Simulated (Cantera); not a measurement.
Mixture: C2H4 : O2 : N2 = 1 : 5 : 18.8 (molar parts), equivalence ratio 0.60, at 5.00 bar, adiabatic and at constant pressure. Ignition delay is the time to a rise of 400 K.

Model: GRI-Mech 3.0 (53 species, 325 reactions), integrated in Cantera. GRI-Mech 3.0 was tuned for natural gas; its chemistry of ethylene as a main component is partial and can be far from experiment.

Task: What does this change do: N2 18.8 to 13 parts?

Result: 
| quantity | before | after |
|---|---|---|
| delay at 1200 K | 0.698 ms | 0.576 ms |
| delay at 1400 K | 20.1 µs | 16.9 µs |
| delay at 1600 K | 6.37 µs | 5.15 µs |
| delay at 1800 K | 3.23 µs | 2.57 µs |
| delay at 2000 K | 1.94 µs | 1.53 µs |
| apparent activation energy between 1800 and 2000 K | 76 kJ/mol | 78 kJ/mol |

Task: What does this change do: constant volume in place of constant pressure?

Result: 
| quantity | before | after |
|---|---|---|
| delay at 1200 K | 0.698 ms | 0.691 ms |
| delay at 1400 K | 20.1 µs | 18.9 µs |
| delay at 1600 K | 6.37 µs | 5.89 µs |
| delay at 1800 K | 3.23 µs | 2.96 µs |
| delay at 2000 K | 1.94 µs | 1.76 µs |
| apparent activation energy between 1800 and 2000 K | 76 kJ/mol | 78 kJ/mol |
